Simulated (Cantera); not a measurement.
Cantera with NASA thermochemical tables; ideal gases at 1 bar, condensed phases pure. Values are per mole of reaction as written; species without (g) are pure solids or liquids, kept so even where they would boil at 1 bar.

Problem. Between 300 and 2848 K, where is each reaction favourable under standard conditions?
- 3 Ti3O5 → 5 O3(g) + 9 Ti

Solution. 
- 3 Ti3O5 → 5 O3(g) + 9 Ti: ΔG° is 7762 kJ at 300 K and 5566 kJ at 2848 K; it stays positive (K < 1). ΔH° is 7576 kJ and ΔS° 706 J/K at 2848 K.
